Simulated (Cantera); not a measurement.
A perfectly stirred reactor is fed with C2H6 : O2 : N2 = 1 : 2.92 : 11 (molar parts), equivalence ratio 1.2, at 101000 Pa; it is adiabatic with a 550 K inlet, and is followed from long to short residence time, starting on the burning branch (τ in s: 0.26, 0.076, 0.022, 0.0065, 0.0019, 0.00057, 0.00017, 4.9e-05, 1.4e-05, 4.2e-06).

Detailed kinetics in Cantera: GRI-Mech 3.0 (53 species, 325 reactions).

Question: Predict: blow-out, bracketed by the residence times tried; x(C2H6) at τ = 0.260 s; x(O2) at τ = 0.260 s; x(NO) at τ = 0.260 s; x(C2H4) at τ = 0.260 s; x(H2O) at τ = 0.260 s; x(C2H6) at τ = 0.570 ms; x(O2) at τ = 0.570 ms; x(NO) at τ = 0.570 ms; x(C2H4) at τ = 0.570 ms; x(H2O) at τ = 0.570 ms.

Answer: 
```
Quantity                                                                        Value
------------------------------------------------  -----------------------------------
blow-out, bracketed by the residence times tried  burning at 0.170 ms, out at 49.0 µs
x(C2H6) at τ = 0.260 s                                                        6.87e-8
x(O2) at τ = 0.260 s                                                         0.000572
x(NO) at τ = 0.260 s                                                         0.000738
x(C2H4) at τ = 0.260 s                                                        1.12e-7
x(H2O) at τ = 0.260 s                                                           0.163
x(C2H6) at τ = 0.570 ms                                                       2.03e-5
x(O2) at τ = 0.570 ms                                                         0.00699
x(NO) at τ = 0.570 ms                                                        0.000305
x(C2H4) at τ = 0.570 ms                                                       1.47e-5
x(H2O) at τ = 0.570 ms                                                          0.149
```
